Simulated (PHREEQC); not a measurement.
Part of a PHREEQC output (ion-association model, phreeqc.dat) (species under 1e-09 mol/kgw left out):

```
Initial solution 1.

-----------------------------Solution composition------------------------------

	Elements           Molality       Moles

	Cu(2)             6.600e-03   6.600e-03
	Na                8.200e-03   8.200e-03
	S(6)              8.270e-02   8.270e-02

----------------------------Description of solution----------------------------

                                       pH  =   1.164      Charge balance
                                       pe  =   4.000
    Specific Conductance (µS/cm,  25°C)  = 29342
                        Density (g/cm³)  =   1.00305
                               Volume (L)  =   1.00563
                        Activity of water  =   0.997
                 Ionic strength (mol/kgw)  =   1.249e-01
                       Mass of water (kg)  =   1.000e+00
                 Total alkalinity (eq/kg)  =  -1.440e-01
                       Temperature (°C)  =  25.00
                  Electrical balance (eq)  =  -1.345e-11
 Percent error, 100*(Cat-|An|)/(Cat+|An|)  =  -0.00
                               Iterations  =   8
                                  Total H  = 1.111564e+02
                                  Total O  = 5.583702e+01

----------------------------Distribution of species----------------------------

                                               Log       Log       Log    mole V
   Species          Molality    Activity  Molality  Activity     Gamma  cm³/mol

   H+              8.390e-02   6.849e-02    -1.076    -1.164    -0.088      0.00
   H2O             5.551e+01   9.970e-01     1.744    -0.001     0.000     18.07
Cu(2)         6.600e-03
   Cu+2            4.349e-03   1.635e-03    -2.362    -2.787    -0.425    -25.89
   CuSO4           2.251e-03   2.316e-03    -2.648    -2.635     0.012     13.09
Na            8.200e-03
   Na+             7.925e-03   6.122e-03    -2.101    -2.213    -0.112     -1.05
   NaSO4-          2.749e-04   2.130e-04    -3.561    -3.672    -0.111     16.66
S(6)          8.270e-02
   HSO4-           6.010e-02   4.622e-02    -1.221    -1.335    -0.114     40.57
   SO4-2           2.007e-02   6.941e-03    -1.697    -2.159    -0.461     15.73
   CuSO4           2.251e-03   2.316e-03    -2.648    -2.635     0.012     13.09
   NaSO4-          2.749e-04   2.130e-04    -3.561    -3.672    -0.111     16.66

------------------------------Saturation indices-------------------------------

  Phase               SI** log IAP   log K(298 K,   1 atm)

  H2(g)           -10.38    -13.48   -3.10  H2
  H2O(g)           -1.50     -0.00    1.50  H2O
  O2(g)           -62.53    -65.43   -2.89  O2

**For a gas, SI = log10(fugacity). Fugacity = pressure * phi / 1 atm.
  For ideal gases, phi = 1.
```

**Question.** What share of the S does its main species hold, and what mean charge does dissolved S carry?

**Answer.** HSO4- holds 73 % of the S; over all its species the charge per S is -1.22.

No solid was allowed to form. Rows of some solids may be left out of the saturation table. The pe isn't typed and stays at its default of 4, so the indices of metals, sulfur and redox gases mean little.
